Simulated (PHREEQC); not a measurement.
Part of a PHREEQC output (ion-association model, phreeqc.dat) (species under 1e-09 mol/kgw left out):

```
Initial solution 1.

-----------------------------Solution composition------------------------------

	Elements           Molality       Moles

	Ca                5.300e-05   5.300e-05
	Na                9.600e-03   9.600e-03
	P                 4.800e-03   4.800e-03
	S(6)              5.300e-05   5.300e-05

----------------------------Description of solution----------------------------

                                       pH  =   8.839      Charge balance
                                       pe  =   4.000
    Specific Conductance (µS/cm,  45°C)  = 1282
                        Density (g/cm³)  =   0.99086
                               Volume (L)  =   1.00992
                        Activity of water  =   1.000
                 Ionic strength (mol/kgw)  =   1.427e-02
                       Mass of water (kg)  =   1.000e+00
                 Total alkalinity (eq/kg)  =   4.800e-03
                       Temperature (°C)  =  45.00
                  Electrical balance (eq)  =  -4.150e-17
 Percent error, 100*(Cat-|An|)/(Cat+|An|)  =  -0.00
                               Iterations  =  10
                                  Total H  = 1.110173e+02
                                  Total O  = 5.552566e+01

----------------------------Distribution of species----------------------------

                                               Log       Log       Log    mole V
   Species          Molality    Activity  Molality  Activity     Gamma  cm³/mol

   OH-             3.162e-05   2.782e-05    -4.500    -4.556    -0.056     -3.66
   H+              1.614e-09   1.450e-09    -8.792    -8.839    -0.047      0.00
   H2O             5.551e+01   9.998e-01     1.744    -0.000     0.000     18.19
Ca            5.300e-05
   CaPO4-          3.192e-05   2.831e-05    -4.496    -4.548    -0.052     (0)
   CaHPO4          1.214e-05   1.218e-05    -4.916    -4.914     0.001     (0)
   Ca+2            8.887e-06   5.496e-06    -5.051    -5.260    -0.209    -17.83
   CaSO4           3.531e-08   3.543e-08    -7.452    -7.451     0.001      8.08
   CaH2PO4+        1.362e-08   1.208e-08    -7.866    -7.918    -0.052     (0)
Na            9.600e-03
   Na+             9.545e-03   8.444e-03    -2.020    -2.073    -0.053     -0.55
   NaHPO4-         5.288e-05   4.691e-05    -4.277    -4.329    -0.052     34.27
   NaSO4-          1.692e-06   1.501e-06    -5.771    -5.824    -0.052     13.51
P             4.800e-03
   HPO4-2          4.632e-03   2.849e-03    -2.334    -2.545    -0.211      6.16
   H2PO4-          6.751e-05   5.988e-05    -4.171    -4.223    -0.052     32.80
   NaHPO4-         5.288e-05   4.691e-05    -4.277    -4.329    -0.052     34.27
   CaPO4-          3.192e-05   2.831e-05    -4.496    -4.548    -0.052     (0)
   CaHPO4          1.214e-05   1.218e-05    -4.916    -4.914     0.001     (0)
   PO4-3           3.992e-06   1.289e-06    -5.399    -5.890    -0.491    -24.50
   CaH2PO4+        1.362e-08   1.208e-08    -7.866    -7.918    -0.052     (0)
S(6)          5.300e-05
   SO4-2           5.127e-05   3.150e-05    -4.290    -4.502    -0.212     16.37
   NaSO4-          1.692e-06   1.501e-06    -5.771    -5.824    -0.052     13.51
   CaSO4           3.531e-08   3.543e-08    -7.452    -7.451     0.001      8.08

------------------------------Saturation indices-------------------------------

  Phase               SI** log IAP   log K(318 K,   1 atm)

  Gypsum           -5.15     -9.76   -4.61  CaSO4:2H2O
  H2(g)           -25.78    -28.91   -3.13  H2
  H2O(g)           -1.03     -0.00    1.03  H2O
  Hydroxyapatite    6.51      1.42   -5.09  Ca5(PO4)3OH
  O2(g)           -25.51    -28.51   -3.01  O2

**For a gas, SI = log10(fugacity). Fugacity = pressure * phi / 1 atm.
  For ideal gases, phi = 1.
```

Task: What share of the P does its main species hold, and what mean charge does dissolved P carry?

Result: HPO4-2 holds 96 % of the P; over all its species the charge per P is -1.96.

No solid was allowed to form. Examples of supersaturated solids here: Hydroxyapatite. Others may be too. Species that the database lacks are ignored. Constants without temperature data keep their 25 °C values here. Rows of some solids may be left out of the saturation table. The pe isn't typed and stays at its default of 4, so the indices of metals, sulfur and redox gases mean little. Solids whose constants lack an enthalpy keep their 25 °C log K in the table.
